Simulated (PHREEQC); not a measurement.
PHREEQC input (ion-association model, phreeqc.dat):

```
SOLUTION 1
  temp 20
  units mol/kgw
  pH 7 charge
  F 0.182
  K 0.083
END
```

Output:

```
Initial solution 1.

-----------------------------Solution composition------------------------------

	Elements           Molality       Moles

	F                 1.820e-01   1.820e-01
	K                 8.300e-02   8.300e-02

----------------------------Description of solution----------------------------

                                       pH  =   2.939      Charge balance
                                       pe  =   4.000
    Specific Conductance (µS/cm,  20°C)  = 7640
                        Density (g/cm³)  =   1.00293
                               Volume (L)  =   1.00386
                        Activity of water  =   0.996
                 Ionic strength (mol/kgw)  =   8.438e-02
                       Mass of water (kg)  =   1.000e+00
                 Total alkalinity (eq/kg)  =  -9.900e-02
                       Temperature (°C)  =  20.00
                  Electrical balance (eq)  =   5.591e-16
 Percent error, 100*(Cat-|An|)/(Cat+|An|)  =   0.00
                               Iterations  =   8
                                  Total H  = 1.111114e+02
                                  Total O  = 5.550622e+01

----------------------------Distribution of species----------------------------

                                               Log       Log       Log    mole V
   Species          Molality    Activity  Molality  Activity     Gamma  cm³/mol

   H+              1.382e-03   1.152e-03    -2.860    -2.939    -0.079      0.00
   OH-             7.629e-12   5.920e-12   -11.118   -11.228    -0.110     -4.00
   H2O             5.551e+01   9.958e-01     1.744    -0.002     0.000     18.05
F             1.820e-01
   HF              7.870e-02   8.024e-02    -1.104    -1.096     0.008     12.26
   F-              6.546e-02   5.079e-02    -1.184    -1.294    -0.110     -1.15
   HF2-            1.892e-02   1.499e-02    -1.723    -1.824    -0.101     22.04
H(0)          1.937e-17
   H2              9.686e-18   9.876e-18   -17.014   -17.005     0.008     28.61
K             8.300e-02
   K+              8.300e-02   6.459e-02    -1.081    -1.190    -0.109      9.04
O(0)          0.000e+00
   O2              0.000e+00   0.000e+00   -60.022   -60.014     0.008     29.98

------------------------------Saturation indices-------------------------------

  Phase               SI** log IAP   log K(293 K,   1 atm)

  H2(g)           -13.92    -17.01   -3.09  H2
  H2O(g)           -1.64     -0.00    1.63  H2O
  O2(g)           -57.16    -60.01   -2.85  O2

**For a gas, SI = log10(fugacity). Fugacity = pressure * phi / 1 atm.
  For ideal gases, phi = 1.
```

Precipitation was switched off in this run. Species that the database lacks are ignored. Rows of some solids may be left out of the saturation table. The pe isn't typed and stays at its default of 4, so the indices of metals, sulfur and redox gases mean little. The printed conductance leaves out ions that have no diffusion coefficient in the database.
